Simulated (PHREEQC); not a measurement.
PHREEQC input (ion-association model, phreeqc.dat):

```
SOLUTION 1
  temp 25
  units mol/kgw
  pH 7 charge
  F 0.01
  Si 0.0001
  N(-3) 0.0002
  P 0.00021
  S(6) 0.13
END
```

Output (species under 1e-10 mol/kgw left out):

```
Initial solution 1.

-----------------------------Solution composition------------------------------

	Elements           Molality       Moles

	F                 1.000e-02   1.000e-02
	N(-3)             2.000e-04   2.000e-04
	P                 2.100e-04   2.100e-04
	S(6)              1.300e-01   1.300e-01
	Si                1.000e-04   1.000e-04

----------------------------Description of solution----------------------------

                                       pH  =   0.913      Charge balance
                                       pe  =   4.000
    Specific Conductance (µS/cm,  25°C)  = 49078
                        Density (g/cm³)  =   1.00510
                               Volume (L)  =   1.00783
                        Activity of water  =   0.995
                 Ionic strength (mol/kgw)  =   1.748e-01
                       Mass of water (kg)  =   1.000e+00
                 Total alkalinity (eq/kg)  =  -2.700e-01
                       Temperature (°C)  =  25.00
                  Electrical balance (eq)  =  -7.476e-17
 Percent error, 100*(Cat-|An|)/(Cat+|An|)  =  -0.00
                               Iterations  =  16
                                  Total H  = 1.112833e+02
                                  Total O  = 5.602707e+01

----------------------------Distribution of species----------------------------

                                               Log       Log       Log    mole V
   Species          Molality    Activity  Molality  Activity     Gamma  cm³/mol

   H+              1.523e-01   1.223e-01    -0.817    -0.913    -0.095      0.00
   H2O             5.551e+01   9.950e-01     1.744    -0.002     0.000     18.07
F             1.000e-02
   HF              9.343e-03   9.727e-03    -2.029    -2.012     0.017     12.50
   SiF6-2          9.625e-05   3.004e-05    -4.017    -4.522    -0.506     44.03
   F-              7.390e-05   5.304e-05    -4.131    -4.275    -0.144     -0.95
   HF2-            2.632e-06   1.980e-06    -5.580    -5.703    -0.124     22.43
N(-3)         2.000e-04
   NH4+            1.850e-04   1.284e-04    -3.733    -3.892    -0.159     18.23
   NH4SO4-         1.499e-05   1.128e-05    -4.824    -4.948    -0.124     38.40
P             2.100e-04
   H3PO4           1.950e-04   2.031e-04    -3.710    -3.692     0.017     47.41
   H2PO4-          1.495e-05   1.128e-05    -4.825    -4.948    -0.122     33.77
S(6)          1.300e-01
   HSO4-           1.078e-01   8.108e-02    -0.967    -1.091    -0.124     40.63
   SO4-2           2.221e-02   6.820e-03    -1.654    -2.166    -0.513     15.97
   NH4SO4-         1.499e-05   1.128e-05    -4.824    -4.948    -0.124     38.40
Si            1.000e-04
   SiF6-2          9.625e-05   3.004e-05    -4.017    -4.522    -0.506     44.03
   H4SiO4          3.754e-06   3.908e-06    -5.426    -5.408     0.017     52.08

------------------------------Saturation indices-------------------------------

  Phase               SI** log IAP   log K(298 K,   1 atm)

  Chalcedony       -1.85     -5.40   -3.55  SiO2
  H2(g)            -9.87    -12.98   -3.10  H2
  H2O(g)           -1.50     -0.00    1.50  H2O
  NH3(g)          -14.02    -12.22    1.80  NH3
  O2(g)           -63.54    -66.43   -2.89  O2
  Quartz           -1.42     -5.40   -3.98  SiO2
  SiO2(a)          -2.69     -5.40   -2.71  SiO2

**For a gas, SI = log10(fugacity). Fugacity = pressure * phi / 1 atm.
  For ideal gases, phi = 1.
```

Precipitation was switched off in this run. SiF6-2 is the database's only silicon fluoride. Rows of some solids may be left out of the saturation table. The pe isn't typed and stays at its default of 4, so the indices of metals, sulfur and redox gases mean little.
